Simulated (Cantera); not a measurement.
Charge: 1 mol AlN, 2.3 mol NF3, a varied amount of H2, equilibrated at 1900 °C and 13300 Pa.

Equilibrium computed with Cantera from the NASA thermochemical tables; the gas is ideal and each condensed phase is pure. Candidate condensed phases: Al, AlF3, AlN; 29 gas species. The tables' values for AlF2 are old estimates; treat these amounts as uncertain. Kinetics and transport are ignored.

Question: At 33 mol H2, list the 5 most abundant gas species with their mole fractions, and the condensed phases.

Answer: H2 0.782, HF 0.138, N2 0.0428, AlF 0.0153, H 0.0117. Condensed: gas only.
